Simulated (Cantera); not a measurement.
Charge: 1 mol SiC, 0.013 mol Si, a varied amount of N₂, at 3.75 Torr.

Method: chemical equilibrium by Gibbs-energy minimisation in Cantera with the NASA 1993 tables (ideal gas, pure condensed phases). Candidate condensed phases: C, Si, SiC, Si₃N₄; 20 gas species. Mutual solubility and eutectic melting of coexisting phases are not modelled. Kinetics and transport are ignored.

Stable condensed phases, one row left out:

```
T in °C \ n(N₂) in mol
         0.42 0.58 0.73 0.89    1  1.2  1.4  1.5  1.7  1.8    2
   2727     A    A    A    A    A    A    A    A    A    A    A
   2577     B    B    B    B    B    B    B    B    B    B    B
   2427     B    B    B    B    B    B    B    B    B    B    B
   2127     C    C    C    C    C    C    C    C    C    C    C
   1977     D    D    D    D    C    C    C    C    C    C    C
   1827     D    D    D    D    D    D    D    D    D    D    D
   1677     E    E    E    E    E    E    E    E    E    E    E
   1527     E    E    E    E    E    E    E    E    E    E    E
   1377     F    F    F    F    F    F    F    F    F    F    F
```

A: gas only; B: C; C: C + SiC; D: SiC; E: Si + SiC; F: SiC + Si₃N₄.

**Question.** Give the row for 2277 °C.

**Answer.** 0.42: C + SiC; 0.58: C + SiC; 0.73: C + SiC; 0.89: C; 1: C; 1.2: C; 1.4: C; 1.5: C; 1.7: C; 1.8: C; 2: C.
